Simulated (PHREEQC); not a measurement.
# Ultrapure water in contact with air or piping: an equilibrium model

A made-up water analysis in mmol/kgw, 20 °C, pH 6.21, pe 12:

| constituent | mmol/kgw |
|---|---|
| Na | 0.00702 |
| K | 0.000514 |
| Ca | 0.00362 |
| Mg | 0.00102 |
| Cl | 0.0131 |
| S(6) | 0.000387 |
| Alkalinity (meq/kgw) | 0.00265 |
| N(5) | 5.88e-05 |
| Cu(2) | 3.37e-06 |
| Br | 0.000138 |
| Ba | 2.32e-06 |
| Cd | 1.7e-05 |
| Zn | 2.5e-06 |

Valence states are taken as typed.

Computed with PHREEQC (ion-association model, phreeqc.dat).

Each row changes one thing in this solution. No solid was allowed to form.

| case | CO2 (mol/kgw) | HCO3- (mol/kgw) | Cu+2 (mol/kgw) | CaSO4 (mol/kgw) | CO3-2 (mol/kgw) | Cu(OH)2 (mol/kgw) | SI of Barite (BaSO4) | SI of Otavite (CdCO3) |
|---|---|---|---|---|---|---|---|---|
| as made | 4.81e-6 | 3.26e-6 | 3.14e-9 | 2.29e-10 | 2.26e-10 | 1.69e-10 | -5.17 | -5.34 |
| pH from 6.21 to 6.51 at the same alkalinity | 2.17e-6 | 2.94e-6 | 2.70e-9 | 2.29e-10 | 4.07e-10 | 5.77e-10 | -5.17 | -5.08 |
| all concentrations times 2 at the same typed pH | 8.71e-6 | 5.91e-6 | 6.27e-9 | 9.01e-10 | 4.13e-10 | ? | -4.58 | -4.78 |
| pH from 6.21 to 6.71 at the same alkalinity | 1.31e-6 | ? | 2.12e-9 | 2.29e-10 | 6.16e-10 | 1.14e-9 | -5.17 | -4.90 |
| Ca from 0.00362 to 0.00181 mmol/kgw | 4.81e-6 | 3.26e-6 | 3.14e-9 | 1.15e-10 | 2.26e-10 | 1.69e-10 | -5.17 | -5.33 |

### Question
What belongs in the gaps?

### Answer

- all concentrations times 2 at the same typed pH, Cu(OH)2 (mol/kgw): 3.34e-10
- pH from 6.21 to 6.71 at the same alkalinity, HCO3- (mol/kgw): 2.81e-6

Species that the database lacks are ignored. The database's constant for dissolved Cu(OH)2 is higher than later reviews accept.
